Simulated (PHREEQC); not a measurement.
Part of a PHREEQC output (ion-association model, phreeqc.dat) (species under 1e-09 mol/kgw left out):

```
Initial solution 1.

-----------------------------Solution composition------------------------------

	Elements           Molality       Moles

	Cl                2.104e-01   2.104e-01
	Fe(3)             1.200e-04   1.200e-04
	K                 2.100e-01   2.100e-01
	S(6)              1.400e-01   1.400e-01

----------------------------Description of solution----------------------------

                                       pH  =   0.871      Charge balance
                                       pe  =   4.000
    Specific Conductance (µS/cm,  25°C)  = 73460
                        Density (g/cm³)  =   1.01536
                               Volume (L)  =   1.01383
                        Activity of water  =   0.988
                 Ionic strength (mol/kgw)  =   4.031e-01
                       Mass of water (kg)  =   1.000e+00
                 Total alkalinity (eq/kg)  =  -2.802e-01
                       Temperature (°C)  =  25.00
                  Electrical balance (eq)  =  -4.163e-17
 Percent error, 100*(Cat-|An|)/(Cat+|An|)  =  -0.00
                               Iterations  =  14
                                  Total H  = 1.112924e+02
                                  Total O  = 5.606622e+01

----------------------------Distribution of species----------------------------

                                               Log       Log       Log    mole V
   Species          Molality    Activity  Molality  Activity     Gamma  cm³/mol

   H+              1.743e-01   1.345e-01    -0.759    -0.871    -0.113      0.00
   H2O             5.551e+01   9.876e-01     1.744    -0.005     0.000     18.07
Cl            2.104e-01
   Cl-             2.103e-01   1.398e-01    -0.677    -0.855    -0.177     18.63
   FeCl+2          9.958e-06   2.313e-06    -5.002    -5.636    -0.634     (0)
   FeCl2+          2.080e-06   1.444e-06    -5.682    -5.840    -0.159     (0)
   FeCl3           1.840e-08   2.019e-08    -7.735    -7.695     0.040     (0)
Fe(3)         1.200e-04
   FeSO4+          5.107e-05   3.546e-05    -4.292    -4.450    -0.159     (0)
   FeHSO4+2        4.485e-05   1.277e-05    -4.348    -4.894    -0.546     (0)
   FeCl+2          9.958e-06   2.313e-06    -5.002    -5.636    -0.634     (0)
   Fe(SO4)2-       6.268e-06   4.579e-06    -5.203    -5.339    -0.136     (0)
   Fe+3            5.644e-06   5.478e-07    -5.248    -6.261    -1.013     (0)
   FeCl2+          2.080e-06   1.444e-06    -5.682    -5.840    -0.159     (0)
   FeOH+2          1.118e-07   2.597e-08    -6.951    -7.585    -0.634     (0)
   FeCl3           1.840e-08   2.019e-08    -7.735    -7.695     0.040     (0)
K             2.100e-01
   K+              2.022e-01   1.332e-01    -0.694    -0.875    -0.181      9.50
   KSO4-           7.846e-03   5.525e-03    -2.105    -2.258    -0.152     34.67
S(6)          1.400e-01
   HSO4-           1.057e-01   7.719e-02    -0.976    -1.112    -0.136     40.81
   SO4-2           2.638e-02   5.903e-03    -1.579    -2.229    -0.650     16.79
   KSO4-           7.846e-03   5.525e-03    -2.105    -2.258    -0.152     34.67
   FeSO4+          5.107e-05   3.546e-05    -4.292    -4.450    -0.159     (0)
   FeHSO4+2        4.485e-05   1.277e-05    -4.348    -4.894    -0.546     (0)
   Fe(SO4)2-       6.268e-06   4.579e-06    -5.203    -5.339    -0.136     (0)

------------------------------Saturation indices-------------------------------

  Phase               SI** log IAP   log K(298 K,   1 atm)

  Fe(OH)3(a)       -8.55     -3.66    4.89  Fe(OH)3
  Goethite         -2.66     -3.66   -1.00  FeOOH
  H2(g)            -9.79    -12.89   -3.10  H2
  H2O(g)           -1.51     -0.01    1.50  H2O
  Hematite         -3.30     -7.31   -4.01  Fe2O3
  Jarosite-K       -9.71    -18.92   -9.21  KFe3(SO4)2(OH)6
  O2(g)           -63.71    -66.61   -2.89  O2
  Sylvite          -2.63     -1.73    0.90  KCl

**For a gas, SI = log10(fugacity). Fugacity = pressure * phi / 1 atm.
  For ideal gases, phi = 1.
```

Task: What share of the S does its main species hold, and what mean charge does dissolved S carry?

Result: HSO4- holds 75 % of the S; over all its species the charge per S is -1.19.

Precipitation was switched off in this run. Rows of some solids may be left out of the saturation table. The pe isn't typed and stays at its default of 4, so the indices of metals, sulfur and redox gases mean little.
